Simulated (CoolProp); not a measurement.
Vapour-liquid equilibrium of R125 (1) + CF3OCH3 (HFE-143m) (2) at 690 kPa; x and y are mole fractions of (1).

Values from CoolProp's multi-fluid Helmholtz-energy mixture model, Lemmon 2005 and Akasaka 2012; pair parameters Bell 2016.

Give the bubble temperature and the first vapour's composition at x = 0.5, 0.65, 0.8. Is there an azeotrope?

x = 0.5: 286.9 K, y = 0.679; x = 0.65: 282.6 K, y = 0.801; x = 0.8: 278.7 K, y = 0.898. No azeotrope shows between x = 0.05 and 0.95.

Pair parameters are fitted to limited data, so mixtures are less certain than the pure fluids.
